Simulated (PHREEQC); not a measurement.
0.27 g of hydrous ferric oxide (600 m²/g; 0.2 weak and 0.005 strong sites per Fe, Dzombak-Morel constants, diffuse double layer) in 1 kg of water with 0.1 mol/kgw of an inert sodium salt and 0.14 mmol/kgw Ag2SO4, 1.9 mmol/kgw SrCl2 and 0.0072 mmol/kgw CuCl2, at 25 °C; the pH is set by adding NaOH or the inert anion's acid. Oxygen is held at 0.21 atm. The system is closed to CO2. No solid was allowed to form.

The series has 13 steps of pH, from 4 to 10.

Computed with PHREEQC (ion-association model, wateq4f.dat).

Near which pH is half of the S sorbed, and on which side is more sorbed?

Near pH 5.6, with more sorbed at lower pH.

Near which pH is half of the Cu sorbed, and on which side is more sorbed?

Near pH 4.9, with more sorbed at higher pH.

Along this series the solution becomes supersaturated in solids that the run did not let form, among them Tenorite, Cerargyrite. Complexes and solids missing from the database can't appear. The database's constant for dissolved Cu(OH)2 is higher than later reviews accept.
